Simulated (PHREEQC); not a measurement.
PHREEQC input (ion-association model, phreeqc.dat):

```
SOLUTION 1
  temp 20
  units mol/kgw
  pH 7 charge
  P 0.18
  Na 0.18
  Cl 0.00034
  C(4) 1 CO2(g) -3.4
END
```

Output (species under 1e-08 mol/kgw left out):

```
Initial solution 1.

-----------------------------Solution composition------------------------------

	Elements           Molality       Moles

	C(4)              1.514e-05   1.514e-05  Equilibrium with CO2(g)
	Cl                3.400e-04   3.400e-04
	Na                1.800e-01   1.800e-01
	P                 1.800e-01   1.800e-01

----------------------------Description of solution----------------------------

                                       pH  =   4.312      Charge balance
                                       pe  =   4.000
    Specific Conductance (µS/cm,  20°C)  = 10448
                        Density (g/cm³)  =   1.01382
                               Volume (L)  =   1.00768
                        Activity of water  =   0.994
                 Ionic strength (mol/kgw)  =   1.805e-01
                       Mass of water (kg)  =   1.000e+00
                 Total alkalinity (eq/kg)  =  -3.400e-04
                       Total CO2 (mol/kg)  =   1.514e-05
                       Temperature (°C)  =  20.00
                  Electrical balance (eq)  =   2.470e-13
 Percent error, 100*(Cat-|An|)/(Cat+|An|)  =   0.00
                               Iterations  =  15
                                  Total H  = 1.113728e+02
                                  Total O  = 5.622625e+01

----------------------------Distribution of species----------------------------

                                               Log       Log       Log    mole V
   Species          Molality    Activity  Molality  Activity     Gamma  cm³/mol

   H+              6.076e-05   4.878e-05    -4.216    -4.312    -0.095      0.00
   H2O             5.551e+01   9.939e-01     1.744    -0.003     0.000     18.05
C(4)          1.514e-05
   CO2             1.496e-05   1.559e-05    -4.825    -4.807     0.018     34.19
   HCO3-           1.749e-07   1.319e-07    -6.757    -6.880    -0.123     25.07
Cl            3.400e-04
   Cl-             3.400e-04   2.465e-04    -3.469    -3.608    -0.140     18.26
Na            1.800e-01
   Na+             1.799e-01   1.358e-01    -0.745    -0.867    -0.122     -1.23
   NaHPO4-         5.848e-05   4.409e-05    -4.233    -4.356    -0.123     45.67
P             1.800e-01
   H2PO4-          1.785e-01   1.346e-01    -0.748    -0.871    -0.123     33.86
   H3PO4           8.728e-04   9.098e-04    -3.059    -3.041     0.018     47.12
   HPO4-2          5.348e-04   1.665e-04    -3.272    -3.779    -0.507      8.27
   NaHPO4-         5.848e-05   4.409e-05    -4.233    -4.356    -0.123     45.67

------------------------------Saturation indices-------------------------------

  Phase               SI** log IAP   log K(293 K,   1 atm)

  CO2(g)           -3.40     -4.81   -1.41  CO2	 Pressure   0.0 atm, phi 1.000
  H2(g)           -16.66    -19.75   -3.09  H2
  H2O(g)           -1.64     -0.00    1.63  H2O
  Halite           -6.04     -4.48    1.57  NaCl
  O2(g)           -51.67    -54.52   -2.85  O2

**For a gas, SI = log10(fugacity). Fugacity = pressure * phi / 1 atm.
  For ideal gases, phi = 1.
```

This is a speciation only: nothing precipitates in the calculation. Species that the database lacks are ignored. Rows of some solids may be left out of the saturation table. The pe isn't typed and stays at its default of 4, so the indices of metals, sulfur and redox gases mean little.
